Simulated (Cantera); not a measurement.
Cantera run:

```python
import numpy as np
import cantera as ct

gas_names = """
    C CN CO CO2 C2 CCN CNC C2N2 C2O C3 C3O2 C4 C4N2 C5 N NCO NO NO2 NO3 N2 N2O O O2 O3 Si SiC SiC2 SiN
    SiO SiO2 Si2 Si2C Si2N Si3
""".split()
cond_names = """
    C(gr) Si(cr) Si(L) SiC(b) SiO2(Lqz) SiO2(hqz) SiO2(L) Si2N2O(s) Si3N4(a)
""".split()


# ... load() reads the species with a 1 bar reference pressure and builds the phases ...
atoms = {
    'Si3N4': {'Si': 3, 'N': 4},
    'CO2': {'C': 1, 'O': 2},
    'N2': {'N': 2},
}
top_T = {'C(gr)': 4500, 'SiC(b)': 3050, 'Si2N2O(s)': 2100, 'Si3N4(a)': 2400}  # K; cautious upper limits of use, not melting points


# ... equilibrate(T, P, feed) seeds the gas with the atoms and calls Mixture.equilibrate('TP', solver="vcs", rtol=1e-11, max_steps=5000) ...
results = []
P = 1000  # Pa
for T in [1073, 1123, 1173, 1223, 1273, 1323, 1373, 1423, 1473, 1523, 1573]:
    for m in [0.5, 0.93, 1.4, 1.8, 2.2, 2.6, 3.1, 3.5]:
        feed = {'Si3N4': 1, 'CO2': m, 'N2': 330}  # mol
        mix = equilibrate(T, P, feed)
        results.append((T, P, feed, dict(zip(mix.species_names, mix.species_moles))))

for T, P, feed, n in results:
    print(f"{T:7g} {feed['CO2']:10.4g}  " + (" + ".join(c for c in cond_names if n.get(c, 0) > 1e-12) or "gas only"))
```

Output:

```
   1073        0.5  C(gr) + Si2N2O(s) + Si3N4(a)
   1073       0.93  C(gr) + Si2N2O(s)
   1073        1.4  C(gr) + Si2N2O(s)
   1073        1.8  SiO2(hqz) + Si2N2O(s)
   1073        2.2  SiO2(hqz) + Si2N2O(s)
   1073        2.6  SiO2(hqz) + Si2N2O(s)
   1073        3.1  SiO2(hqz) + Si2N2O(s)
   1073        3.5  SiO2(hqz) + Si2N2O(s)
   1123        0.5  C(gr) + Si2N2O(s) + Si3N4(a)
   1123       0.93  C(gr) + Si2N2O(s)
   1123        1.4  C(gr) + Si2N2O(s)
   1123        1.8  SiO2(hqz) + Si2N2O(s)
   1123        2.2  SiO2(hqz) + Si2N2O(s)
   1123        2.6  SiO2(hqz) + Si2N2O(s)
   1123        3.1  SiO2(hqz) + Si2N2O(s)
   1123        3.5  SiO2(hqz) + Si2N2O(s)
   1173        0.5  C(gr) + Si2N2O(s) + Si3N4(a)
   1173       0.93  C(gr) + Si2N2O(s)
   1173        1.4  C(gr) + Si2N2O(s)
   1173        1.8  SiO2(hqz) + Si2N2O(s)
   1173        2.2  SiO2(hqz) + Si2N2O(s)
   1173        2.6  SiO2(hqz) + Si2N2O(s)
   1173        3.1  SiO2(hqz) + Si2N2O(s)
   1173        3.5  SiO2(hqz) + Si2N2O(s)
   1223        0.5  C(gr) + Si2N2O(s) + Si3N4(a)
   1223       0.93  C(gr) + Si2N2O(s)
   1223        1.4  C(gr) + Si2N2O(s)
   1223        1.8  SiO2(hqz) + Si2N2O(s)
   1223        2.2  SiO2(hqz) + Si2N2O(s)
   1223        2.6  SiO2(hqz) + Si2N2O(s)
   1223        3.1  SiO2(hqz) + Si2N2O(s)
   1223        3.5  SiO2(hqz) + Si2N2O(s)
   1273        0.5  C(gr) + Si2N2O(s) + Si3N4(a)
   1273       0.93  C(gr) + Si2N2O(s)
   1273        1.4  C(gr) + Si2N2O(s)
   1273        1.8  SiO2(hqz) + Si2N2O(s)
   1273        2.2  SiO2(hqz) + Si2N2O(s)
   1273        2.6  SiO2(hqz) + Si2N2O(s)
   1273        3.1  SiO2(hqz) + Si2N2O(s)
   1273        3.5  SiO2(hqz) + Si2N2O(s)
   1323        0.5  C(gr) + Si2N2O(s) + Si3N4(a)
   1323       0.93  C(gr) + Si2N2O(s)
   1323        1.4  C(gr) + Si2N2O(s)
   1323        1.8  SiO2(hqz) + Si2N2O(s)
   1323        2.2  SiO2(hqz) + Si2N2O(s)
   1323        2.6  SiO2(hqz) + Si2N2O(s)
   1323        3.1  SiO2(hqz) + Si2N2O(s)
   1323        3.5  SiO2(hqz) + Si2N2O(s)
   1373        0.5  SiC(b) + Si2N2O(s) + Si3N4(a)
   1373       0.93  C(gr) + Si2N2O(s)
   1373        1.4  C(gr) + Si2N2O(s)
   1373        1.8  SiO2(hqz) + Si2N2O(s)
   1373        2.2  SiO2(hqz) + Si2N2O(s)
   1373        2.6  SiO2(hqz) + Si2N2O(s)
   1373        3.1  SiO2(hqz) + Si2N2O(s)
   1373        3.5  SiO2(hqz) + Si2N2O(s)
   1423        0.5  SiC(b) + Si2N2O(s) + Si3N4(a)
   1423       0.93  C(gr) + SiC(b) + Si2N2O(s)
   1423        1.4  C(gr) + Si2N2O(s)
   1423        1.8  SiO2(hqz) + Si2N2O(s)
   1423        2.2  SiO2(hqz) + Si2N2O(s)
   1423        2.6  SiO2(hqz) + Si2N2O(s)
   1423        3.1  SiO2(hqz) + Si2N2O(s)
   1423        3.5  SiO2(hqz) + Si2N2O(s)
   1473        0.5  SiC(b) + Si2N2O(s) + Si3N4(a)
   1473       0.93  SiC(b) + Si2N2O(s)
   1473        1.4  SiC(b) + Si2N2O(s)
   1473        1.8  SiO2(hqz) + Si2N2O(s)
   1473        2.2  SiO2(hqz) + Si2N2O(s)
   1473        2.6  SiO2(hqz) + Si2N2O(s)
   1473        3.1  SiO2(hqz) + Si2N2O(s)
   1473        3.5  SiO2(hqz) + Si2N2O(s)
   1523        0.5  SiC(b) + Si2N2O(s) + Si3N4(a)
   1523       0.93  SiC(b) + Si2N2O(s)
   1523        1.4  SiC(b) + Si2N2O(s)
   1523        1.8  Si2N2O(s)
   1523        2.2  SiO2(hqz) + Si2N2O(s)
   1523        2.6  SiO2(hqz) + Si2N2O(s)
   1523        3.1  SiO2(hqz) + Si2N2O(s)
   1523        3.5  SiO2(hqz) + Si2N2O(s)
   1573        0.5  SiC(b) + Si2N2O(s) + Si3N4(a)
   1573       0.93  SiC(b) + Si2N2O(s)
   1573        1.4  SiC(b) + Si2N2O(s)
   1573        1.8  Si2N2O(s)
   1573        2.2  Si2N2O(s)
   1573        2.6  Si2N2O(s)
   1573        3.1  SiO2(hqz) + Si2N2O(s)
   1573        3.5  SiO2(hqz) + Si2N2O(s)
```

Cantera equilibrium calculation (NASA polynomials, part measured and part estimated; ideal gas, pure solids and liquids). Mutual solubility and eutectic melting of coexisting phases are not modelled. The tables hold silica as quartz up to 1696 K and as liquid above; real silica turns to tridymite and cristobalite and melts near 1996 K.
